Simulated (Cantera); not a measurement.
Standard-state values (1 bar) from the NASA 1993 polynomials, evaluated with Cantera. Values are per mole of reaction as written; species without (g) are pure solids or liquids, kept so even where they would boil at 1 bar.

C₃H₈(g) + 5 CCl₄(g) + TiCl₄(g) = 8 CHCl₃(g) + Ti

```tsv
T (K)	ΔH° (kJ)	ΔS° (J/K)	ΔG° (kJ)	log10 K	condensed phases
300	___	___	___	___	Ti(α)
1575	___	___	___	___	Ti(β)
1675	508.6	191.7	187.5	-5.85	Ti(β)
1775	___	___	___	___	Ti(β)
1875	___	___	___	___	Ti(β)
1975	523.8	199.5	129.8	-3.43	Ti(l)
```

Question: What belongs in the gaps?

Answer: 
- 300, ΔH° (kJ): 523.4
- 300, ΔS° (J/K): 220.1
- 300, ΔG° (kJ): 457.4
- 300, log10 K: -79.64
- 1575, ΔH° (kJ): 508.9
- 1575, ΔS° (J/K): 191.9
- 1575, ΔG° (kJ): 206.7
- 1575, log10 K: -6.85
- 1775, ΔH° (kJ): 508.5
- 1775, ΔS° (J/K): 191.6
- 1775, ΔG° (kJ): 168.3
- 1775, log10 K: -4.95
- 1875, ΔH° (kJ): 508.6
- 1875, ΔS° (J/K): 191.7
- 1875, ΔG° (kJ): 149.2
- 1875, log10 K: -4.16
